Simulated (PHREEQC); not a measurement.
0.18 g of hydrous ferric oxide (600 m²/g; 0.2 weak and 0.005 strong sites per Fe, Dzombak-Morel constants, diffuse double layer) in 1 kg of water with 0.3 mol/kgw of an inert sodium salt and 0.034 mmol/kgw NaAsO2 and 0.0017 mmol/kgw NaH2PO4, at 25 °C; the pH is set by adding NaOH or the inert anion's acid. No oxygen is let in. No CO2 enters from the air. Precipitation was switched off in this run.

Base run: PHREEQC, ion-association model, wateq4f.dat. Each further column changes one thing. The table gives As sorbed (%).

```tsv
pH	base	no electrostatic term (-no_edl)	background salt from 0.3 to 0.03 mol/kgw	oxide from 0.18 to 0.9 g/kgw
3	40.4	0.6	(withheld)	(withheld)
3.5	66.0	(withheld)	92.1	91.7
4	84.1	5.4	95.9	96.9
4.5	92.8	15.2	97.4	98.7
5	96.2	35.7	98.0	99.3
5.5	97.6	(withheld)	98.4	99.6
6.5	98.5	93.5	98.6	99.7
7	98.6	(withheld)	98.6	99.7
7.5	98.7	98.4	98.6	99.8
8	98.6	98.6	98.5	99.7
8.5	98.3	(withheld)	98.3	99.7
9	97.4	95.8	97.5	(withheld)
```

Complete the blanks.


- 3, background salt from 0.3 to 0.03 mol/kgw: 82.4
- 3, oxide from 0.18 to 0.9 g/kgw: 78.4
- 3.5, no electrostatic term (-no_edl): 1.8
- 5.5, no electrostatic term (-no_edl): 62.9
- 7, no electrostatic term (-no_edl): 97.2
- 8.5, no electrostatic term (-no_edl): 98.2
- 9, oxide from 0.18 to 0.9 g/kgw: 99.5

H3PO4, which wateq4f.dat lacks, is added to it with the constant of phreeqc.dat. The oxide is taken as insoluble; below pH 4 it would dissolve.
